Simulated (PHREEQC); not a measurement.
PHREEQC input (ion-association model, wateq4f.dat):

```
SOLUTION 1
  temp 5
  units mmol/kgw
  pH 7 charge
  Cl 105.108
  Fe(3) 35
  Zn 0.054
END
```

Output:

```
Initial solution 1.

-----------------------------Solution composition------------------------------

	Elements           Molality       Moles

	Cl                1.051e-01   1.051e-01
	Fe(3)             3.500e-02   3.500e-02
	Zn                5.400e-05   5.400e-05

----------------------------Description of solution----------------------------

                                       pH  =   2.155      Charge balance
                                       pe  =   4.000
                        Activity of water  =   0.998
                 Ionic strength (mol/kgw)  =   1.725e-01
                       Mass of water (kg)  =   1.000e+00
                 Total alkalinity (eq/kg)  =  -7.000e-02
                       Temperature (°C)  =   5.00
                  Electrical balance (eq)  =   1.932e-12
 Percent error, 100*(Cat-|An|)/(Cat+|An|)  =   0.00
                               Iterations  =  12
                                  Total H  = 1.110297e+02
                                  Total O  = 5.551487e+01

----------------------------Distribution of species----------------------------

                                               Log       Log       Log    mole V
   Species          Molality    Activity  Molality  Activity     Gamma  cm³/mol

   H+              8.653e-03   6.991e-03    -2.063    -2.155    -0.093      0.00
   OH-             3.644e-13   2.644e-13   -12.438   -12.578    -0.139     (0)
   H2O             5.551e+01   9.977e-01     1.744    -0.001     0.000     18.02
Cl            1.051e-01
   Cl-             9.305e-02   6.791e-02    -1.031    -1.168    -0.137     (0)
   FeCl+2          7.964e-03   2.577e-03    -2.099    -2.589    -0.490     (0)
   FeCl2+          2.031e-03   1.542e-03    -2.692    -2.812    -0.119     (0)
   FeCl3           1.007e-05   1.047e-05    -4.997    -4.980     0.017     (0)
   ZnCl+           1.771e-06   1.303e-06    -5.752    -5.885    -0.133     (0)
   ZnCl2           8.172e-08   8.503e-08    -7.088    -7.070     0.017     (0)
   ZnCl3-          7.743e-09   5.697e-09    -8.111    -8.244    -0.133     (0)
   ZnCl4-2         5.056e-10   1.636e-10    -9.296    -9.786    -0.490     (0)
   ZnOHCl          5.661e-12   5.890e-12   -11.247   -11.230     0.017     (0)
Fe(3)         3.500e-02
   Fe+3            1.690e-02   2.479e-03    -1.772    -2.606    -0.834     (0)
   FeCl+2          7.964e-03   2.577e-03    -2.099    -2.589    -0.490     (0)
   Fe2(OH)2+4      2.226e-03   2.729e-05    -2.652    -4.564    -1.911     (0)
   FeCl2+          2.031e-03   1.542e-03    -2.692    -2.812    -0.119     (0)
   FeOH+2          1.998e-03   6.466e-04    -2.699    -3.189    -0.490     (0)
   Fe3(OH)4+5      5.417e-04   5.587e-07    -3.266    -6.253    -2.987     (0)
   Fe(OH)2+        1.781e-05   1.355e-05    -4.749    -4.868    -0.119     (0)
   FeCl3           1.007e-05   1.047e-05    -4.997    -4.980     0.017     (0)
   Fe(OH)3         9.406e-11   9.788e-11   -10.027   -10.009     0.017     (0)
   Fe(OH)4-        7.074e-18   5.382e-18   -17.150   -17.269    -0.119     (0)
H(0)          8.233e-16
   H2              4.116e-16   4.283e-16   -15.385   -15.368     0.017     (0)
O(0)          0.000e+00
   O2              0.000e+00   0.000e+00   -68.581   -68.564     0.017     (0)
Zn            5.400e-05
   Zn+2            5.214e-05   1.835e-05    -4.283    -4.736    -0.453     (0)
   ZnCl+           1.771e-06   1.303e-06    -5.752    -5.885    -0.133     (0)
   ZnCl2           8.172e-08   8.503e-08    -7.088    -7.070     0.017     (0)
   ZnCl3-          7.743e-09   5.697e-09    -8.111    -8.244    -0.133     (0)
   ZnCl4-2         5.056e-10   1.636e-10    -9.296    -9.786    -0.490     (0)
   ZnOHCl          5.661e-12   5.890e-12   -11.247   -11.230     0.017     (0)
   ZnOH+           7.437e-13   5.649e-13   -12.129   -12.248    -0.119     (0)
   Zn(OH)2         4.523e-18   4.706e-18   -17.345   -17.327     0.017     (0)
   Zn(OH)3-        2.796e-27   2.124e-27   -26.553   -26.673    -0.119     (0)
   Zn(OH)4-2       1.444e-37   4.804e-38   -36.841   -37.318    -0.478     (0)

------------------------------Saturation indices-------------------------------

  Phase               SI** log IAP   log K(278 K,   1 atm)

  Fe(OH)2.7Cl.3     5.90      2.86   -3.04  Fe(OH)2.7Cl0.3
  Fe(OH)3(a)       -1.03      3.86    4.89  Fe(OH)3
  Goethite          4.10      3.86   -0.24  FeOOH
  H2(g)           -12.31    -15.37   -3.06  H2
  H2O(g)           -2.07     -0.00    2.06  H2O
  Hematite         10.10      7.72   -2.38  Fe2O3
  Maghemite         1.33      7.72    6.39  Fe2O3
  O2(g)           -65.85    -68.56   -2.71  O2
  Zincite(c)      -12.72     -0.43   12.29  ZnO
  Zn(OH)2-a       -12.88     -0.43   12.45  Zn(OH)2
  Zn(OH)2-b       -12.18     -0.43   11.75  Zn(OH)2
  Zn(OH)2-c       -12.63     -0.43   12.20  Zn(OH)2
  Zn(OH)2-e       -11.93     -0.43   11.50  Zn(OH)2
  Zn(OH)2-g       -12.14     -0.43   11.71  Zn(OH)2
  Zn2(OH)3Cl      -19.38     -4.18   15.20  Zn2(OH)3Cl
  Zn5(OH)8Cl2     -47.28     -8.78   38.50  Zn5(OH)8Cl2
  ZnCl2           -15.02     -7.07    7.95  ZnCl2
  ZnMetal         -40.43    -12.74   27.70  Zn
  ZnO(a)          -11.74     -0.43   11.31  ZnO

**For a gas, SI = log10(fugacity). Fugacity = pressure * phi / 1 atm.
  For ideal gases, phi = 1.
```

No solid was allowed to form. Saturation is exceeded, for instance for Hematite (slow to form), Goethite (slow to form); the values hold only as long as no solid forms. Away from 25 °C the constants follow the database's enthalpies or fits; those with neither stay at their 25 °C values. Rows of some solids may be left out of the saturation table. The pe isn't typed and stays at its default of 4, so the indices of metals, sulfur and redox gases mean little. Solids whose constants lack an enthalpy keep their 25 °C log K in the table.
